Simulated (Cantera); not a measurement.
A perfectly stirred reactor is fed with 2.80 % C2H6, 20.4 % O2, 76.8 % N2, equivalence ratio 0.48, at 4.93 atm; it is adiabatic with a 475 K inlet, and is followed from long to short residence time, starting on the burning branch (τ in s: 0.4, 0.093, 0.022, 0.005, 0.0012, 0.00027, 6.3e-05, 1.5e-05, 3.4e-06).

Model: GRI-Mech 3.0 (53 species, 325 reactions), integrated in Cantera.

x: mole fraction; the columns are a selection and need not sum to one.

```csv
τ (s),T (K),x C2H6,x O2,x C2H2,x C2H4,x H,x CH2CO,x HCO
0.40,1606,5.80e-7,0.105,1.00e-6,2.12e-6,1.84e-7,1.20e-6,5.52e-10
0.093,1605,1.67e-6,0.105,2.04e-6,5.85e-6,6.67e-7,3.46e-6,2.37e-9
0.022,1601,4.59e-6,0.105,3.54e-6,1.48e-5,2.54e-6,9.20e-6,1.04e-8
0.0050,1591,1.30e-5,0.105,5.53e-6,3.62e-5,9.92e-6,2.37e-5,4.86e-8
0.0012,1564,(withheld),0.107,(withheld),(withheld),(withheld),(withheld),(withheld)
0.00027,475,0.0280,0.204,<1e-12,<1e-12,<1e-12,<1e-12,<1e-12
6.3e-5,475,0.0280,0.204,<1e-12,<1e-12,<1e-12,<1e-12,<1e-12
1.5e-5,475,0.0280,0.204,<1e-12,<1e-12,<1e-12,<1e-12,<1e-12
3.4e-6,475,0.0280,0.204,<1e-12,<1e-12,<1e-12,<1e-12,<1e-12
```

**Question.** Some entries are withheld; supply them.

**Answer.** 
- 0.0012, x C2H6: 3.97e-5
- 0.0012, x C2H2: 7.95e-6
- 0.0012, x C2H4: 8.62e-5
- 0.0012, x H: 3.31e-5
- 0.0012, x CH2CO: 5.90e-5
- 0.0012, x HCO: 2.20e-7
